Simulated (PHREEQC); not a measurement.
Part of a PHREEQC output (ion-association model, phreeqc.dat) (species under 1e-09 mol/kgw left out):

```
Initial solution 1.

-----------------------------Solution composition------------------------------

	Elements           Molality       Moles

	F                 1.203e-02   1.203e-02
	N(-3)             3.300e-05   3.300e-05
	Si                7.000e-06   7.000e-06

----------------------------Description of solution----------------------------

                                       pH  =   2.598      Charge balance
                                       pe  =   4.000
    Specific Conductance (µS/cm,  25°C)  = 1032
                        Density (g/cm³)  =   0.99717
                               Volume (L)  =   1.00308
                        Activity of water  =   1.000
                 Ionic strength (mol/kgw)  =   2.698e-03
                       Mass of water (kg)  =   1.000e+00
                 Total alkalinity (eq/kg)  =  -1.200e-02
                       Temperature (°C)  =  25.00
                  Electrical balance (eq)  =  -1.506e-16
 Percent error, 100*(Cat-|An|)/(Cat+|An|)  =  -0.00
                               Iterations  =  20
                                  Total H  = 1.110245e+02
                                  Total O  = 5.550622e+01

----------------------------Distribution of species----------------------------

                                               Log       Log       Log    mole V
   Species          Molality    Activity  Molality  Activity     Gamma  cm³/mol

   H+              2.658e-03   2.521e-03    -2.575    -2.598    -0.023      0.00
   H2O             5.551e+01   9.998e-01     1.744    -0.000     0.000     18.07
F             1.203e-02
   HF              9.223e-03   9.228e-03    -2.035    -2.035     0.000     12.50
   F-              2.585e-03   2.441e-03    -2.587    -2.612    -0.025     -1.30
   HF2-            9.150e-05   8.643e-05    -4.039    -4.063    -0.025     22.08
   SiF6-2          7.000e-06   5.590e-06    -5.155    -5.253    -0.098     42.65
N(-3)         3.300e-05
   NH4+            3.300e-05   3.112e-05    -4.481    -4.507    -0.025     17.98
Si            7.000e-06
   SiF6-2          7.000e-06   5.590e-06    -5.155    -5.253    -0.098     42.65

------------------------------Saturation indices-------------------------------

  Phase               SI** log IAP   log K(298 K,   1 atm)

  Chalcedony       -5.81     -9.36   -3.55  SiO2
  H2(g)           -13.25    -16.35   -3.10  H2
  H2O(g)           -1.50     -0.00    1.50  H2O
  NH3(g)          -12.95    -11.15    1.80  NH3
  O2(g)           -56.79    -59.69   -2.89  O2
  Quartz           -5.38     -9.36   -3.98  SiO2
  SiO2(a)          -6.65     -9.36   -2.71  SiO2

**For a gas, SI = log10(fugacity). Fugacity = pressure * phi / 1 atm.
  For ideal gases, phi = 1.
```

Problem. What share of the F does its main species hold, and what mean charge does dissolved F carry?

Solution. HF holds 77 % of the F; over all its species the charge per F is -0.22.

Precipitation was switched off in this run. Species that the database lacks are ignored. SiF6-2 is the database's only silicon fluoride. Rows of some solids may be left out of the saturation table. The pe isn't typed and stays at its default of 4, so the indices of metals, sulfur and redox gases mean little.
